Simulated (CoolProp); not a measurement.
A single-stage vapour-compression cycle with R1234yf: evaporating at 242.15 K (dew point), condensing at 270.15 K (bubble point), superheat 8 K, subcooling 0 K, compressor efficiency 0.8, no pressure losses. Each further row changes one setting.

Values from CoolProp's reference Helmholtz-energy equation of state, Lemmon 2022.

```json
[
 {"case": "as stated", "cooling COP": "6.13", "pressure ratio": "3.01", "discharge temperature (K)": "284.0", "refrigerating effect (kJ/kg)": "153", "volumetric capacity (kJ/m³)": "826"},
 {"case": "evaporating temperature 247.15 K", "cooling COP": "7.78", "pressure ratio": "2.42", "discharge temperature (K)": "282.6", "refrigerating effect (kJ/kg)": "157", "volumetric capacity (kJ/m³)": "1040"},
 {"case": "condensing temperature 265.15 K", "cooling COP": "7.64", "pressure ratio": "2.52", "discharge temperature (K)": "278.4", "refrigerating effect (kJ/kg)": "160", "volumetric capacity (kJ/m³)": "861"},
 {"case": "subcooling 5 K", "cooling COP": "6.38", "pressure ratio": "3.01", "discharge temperature (K)": "284.0", "refrigerating effect (kJ/kg)": "159", "volumetric capacity (kJ/m³)": "861"},
 {"case": "superheat 18 K", "cooling COP": "6.17", "pressure ratio": "3.01", "discharge temperature (K)": "294.2", "refrigerating effect (kJ/kg)": "161", "volumetric capacity (kJ/m³)": "833"},
 {"case": "compressor efficiency 0.7", "cooling COP": "5.36", "pressure ratio": "3.01", "discharge temperature (K)": "287.9", "refrigerating effect (kJ/kg)": "153", "volumetric capacity (kJ/m³)": "826"}
]
```
